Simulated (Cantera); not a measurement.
Ignition delay

Mixture: 8.34 % C2H4, 19.3 % O2, 72.4 % N2, equivalence ratio 1.3, at 0.375 atm, adiabatic and at constant volume. Ignition delay is the time to a rise of 400 K.

Detailed kinetics in Cantera: GRI-Mech 3.0 (53 species, 325 reactions). GRI-Mech 3.0 was tuned for natural gas; its chemistry of ethylene as a main component is partial and can be far from experiment.

```json
[
 {"T0 (K)": "1050", "delay (ms)": "28.1"},
 {"T0 (K)": "1150", "delay (ms)": "1.31"},
 {"T0 (K)": "1250", "delay (ms)": "0.300"},
 {"T0 (K)": "1350", "delay (ms)": "0.144"},
 {"T0 (K)": "1450", "delay (ms)": "0.0859"},
 {"T0 (K)": "1550", "delay (ms)": "0.0572"}
]
```

```yaml
apparent activation energy between 1350 and 1550 K: 80 kJ/mol
```
